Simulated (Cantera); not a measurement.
Feed: 1 mol Si, 2.7 mol Br₂, at 1175 °C and 0.380 bar.

Method: chemical equilibrium by Gibbs-energy minimisation in Cantera with the NASA 1993 tables (ideal gas, pure condensed phases). Candidate condensed phases: Br₂, Si; 9 gas species. The tables' values for SiBr₃ are old estimates; treat these amounts as uncertain. Equilibrium is a limit: real reactors are often held back by kinetics, nucleation or transport.

Base state: SiBr₄ 0.531, Br₂ 0.277, Br 0.192, SiBr₃ 0.000501, SiBr₂ 1.07e-5 (mole fractions); condensed: gas only.

Task: What changes in the equilibrium state with this change: temperature from 1175 °C to 1475 °C?

Result: 
| species | before | after |
|---|---|---|
| Br | 0.192 | 0.462 |
| SiBr₄ | 0.531 | 0.422 |
| Br₂ | 0.277 | 0.0936 |
| SiBr₃ | 0.000501 | 0.0162 |
| SiBr₂ | 1.07e-5 | 0.00568 |
